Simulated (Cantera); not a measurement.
Feed: 1 mol Al₂O₃, 0.14 mol MgCl₂, 5.9 mol O₂, equilibrated at 1627 °C and 1 atm.

Cantera equilibrium calculation (NASA polynomials, part measured and part estimated; ideal gas, pure solids and liquids). Candidate condensed phases: Al, AlCl₃, Al₂O₃, Mg, MgAl₂O₄, MgCl₂, MgO; 22 gas species. Mutual solubility and eutectic melting of coexisting phases are not modelled. Condensed phases not in the tables: alloys, solid solutions and most ternary compounds. The numbers say what is thermodynamically allowed, not how fast it happens.

Base state: O₂ 0.960, Cl 0.0334, Cl₂ 0.00463, MgCl₂ 0.00145, ClO 0.000537, O 0.000290 (mole fractions); condensed: Al₂O₃(s) + MgAl₂O₄(s).

### Question
What changes in the equilibrium state with this change: O₂ from 5.9 to 0.52 mol?

### Answer
| species | before | after |
|---|---|---|
| O₂ | 0.960 | 0.707 |
| Cl | 0.0334 | 0.154 |
| Cl₂ | 0.00463 | 0.0989 |
| MgCl₂ | 0.00145 | 0.0362 |
| AlCl₃ | 7.65e-6 | 0.000949 |
| ClO | 0.000537 | 0.00213 |
| O | 0.000290 | 0.000249 |
| Al₂O₃(s), mol | 0.869 | 0.883 |
| MgAl₂O₄(s), mol | 0.131 | 0.116 |
